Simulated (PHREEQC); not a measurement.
**Acid mine or pickling water (model solution)**

Synthetic water in mg/kgw, 20 °C, pH 2.51, pe 12.9:

| constituent | mg/kgw |
|---|---|
| Na | 770 |
| K | 41.4 |
| Ca | 820 |
| Mg | 127 |
| Cl | 951 |
| S(6) as SO4 | 4600 |
| Ni | 65 |
| B | 5.89 |
| Sr | 0.755 |
| Al | 341 |
| O(0) (dissolved oxygen) | 0.583 |

Valence states are taken as typed.

Model: ion-association model, wateq4f.dat, run in PHREEQC.

**Question.** Give the saturation index SI = log(IAP/K) of Gypsum (CaSO4:2H2O), Gibbsite (Al(OH)3), Mirabilite (Na2SO4:10H2O), before anything precipitates. Which could form?

**Answer.** Gypsum +0.15; Gibbsite -4.39; Mirabilite -3.99. Supersaturated: Gypsum. (pH 2.51.)

A positive SI says that a solid can form, not how fast.
